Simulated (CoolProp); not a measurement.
A single-stage vapour-compression cycle with the fluid: evaporating at 224.15 K (dew point), condensing at 286.15 K (bubble point), superheat 2 K, subcooling 2 K, compressor efficiency 0.75, no pressure losses. The same conditions are run with several fluids, on thermodynamics alone (safety and materials aside).

Values from CoolProp's reference Helmholtz-energy equation of state of each fluid (R507A: Lemmon 2003; R22: Kamei 1995; R1234yf: Lemmon 2022; 1-butene: Lemmon 2005; CH3F (R41): Lemmon 2006; R1123: Akasaka 2020). Blends and air are pseudo-pure fits.

```tsv
fluid	cooling COP	pressure ratio	discharge temperature (K)	refrigerating effect (kJ/kg)	volumetric capacity (kJ/m³)
R507A	1.96	10.2	314.6	121	601
R22	2.12	11.0	360.0	172	552
R1234yf	2.00	12.2	305.3	117	286
1-butene	2.19	15.4	327.1	305	121
CH3F (R41)	1.87	7.07	382.2	302	2450
R1123	1.93	8.52	327.0	134	1130
```
